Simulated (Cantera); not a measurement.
Cantera with NASA thermochemical tables; ideal gases at 1 bar, condensed phases pure. Values are per mole of reaction as written; species without (g) are pure solids or liquids, kept so even where they would boil at 1 bar.

Problem. Between 300 and 1500 K, where is each reaction favourable under standard conditions?
- 4 CrO₃(g) + 2 N₂O(g) = 7 O₂(g) + 4 CrN

Solution. 
- 4 CrO₃(g) + 2 N₂O(g) = 7 O₂(g) + 4 CrN: ΔG° is 515 kJ at 300 K and 353 kJ at 1500 K; it stays positive (K < 1). ΔH° is 588 kJ and ΔS° 156 J/K at 1500 K.
